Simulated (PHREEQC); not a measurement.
2.4 g of hydrous ferric oxide (600 m²/g; 0.2 weak and 0.005 strong sites per Fe, Dzombak-Morel constants, diffuse double layer) in 1 kg of water with 0.005 mol/kgw of an inert sodium salt and 2.3 mmol/kgw CuSO4, 0.016 mmol/kgw Na2SO4 and 1.9 mmol/kgw ZnCl2, at 25 °C; the pH is set by adding NaOH or the inert anion's acid. Oxygen is held at 0.21 atm. No CO2 enters from the air. Nothing may precipitate in this run.

The series has 13 steps of pH, from 3 to 9.

The numbers come from PHREEQC with the ion-association model, wateq4f.dat.

Task: Near which pH is half of the S sorbed, and on which side is more sorbed?

Result: Near pH 7.8, with more sorbed at lower pH.

Task: Near which pH is half of the Cu sorbed, and on which side is more sorbed?

Result: Near pH 4.8, with more sorbed at higher pH.

Task: Near which pH is half of the Zn sorbed, and on which side is more sorbed?

Result: Near pH 6.8, with more sorbed at higher pH.

Along this series the solution becomes supersaturated in solids that the run did not let form, among them Tenorite, Brochantite, Antlerite, Atacamite, Zincite(c). Species that the database lacks are ignored. The database's constant for dissolved Cu(OH)2 is higher than later reviews accept. The oxide is taken as insoluble; below pH 4 it would dissolve.
